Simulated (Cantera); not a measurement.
Cantera with NASA thermochemical tables; ideal gases at 1 bar, condensed phases pure. Values are per mole of reaction as written; species without (g) are pure solids or liquids, kept so even where they would boil at 1 bar.

2 N2(g) + TiCl4(g) + 8 H2(g) → 4 NH4Cl + Ti, with ΔH° = -495.1 kJ and ΔS° = -1373.0 J/K at 300 K.

Q: How far is the shortcut ΔG° ≈ ΔH°(300 K) − T·ΔS°(300 K) from the full temperature-dependent value at 448, 498, 548, 598, 648, 698, 748 K?

A: 
```json
[
 {"T (K)": "448", "shortcut (kJ)": "120.0", "full (kJ)": "119.6", "difference (kJ)": "0.4", "difference in log10 K": "-0.05"},
 {"T (K)": "498", "shortcut (kJ)": "188.7", "full (kJ)": "186.3", "difference (kJ)": "2.4", "difference in log10 K": "-0.25"},
 {"T (K)": "548", "shortcut (kJ)": "257.3", "full (kJ)": "252.6", "difference (kJ)": "4.7", "difference in log10 K": "-0.45"},
 {"T (K)": "598", "shortcut (kJ)": "326.0", "full (kJ)": "318.9", "difference (kJ)": "7.1", "difference in log10 K": "-0.62"},
 {"T (K)": "648", "shortcut (kJ)": "394.6", "full (kJ)": "385.1", "difference (kJ)": "9.6", "difference in log10 K": "-0.77"},
 {"T (K)": "698", "shortcut (kJ)": "463.3", "full (kJ)": "451.0", "difference (kJ)": "12.3", "difference in log10 K": "-0.92"},
 {"T (K)": "748", "shortcut (kJ)": "531.9", "full (kJ)": "516.7", "difference (kJ)": "15.3", "difference in log10 K": "-1.07"}
]
```
The shortcut ignores the heat-capacity change of the reaction.
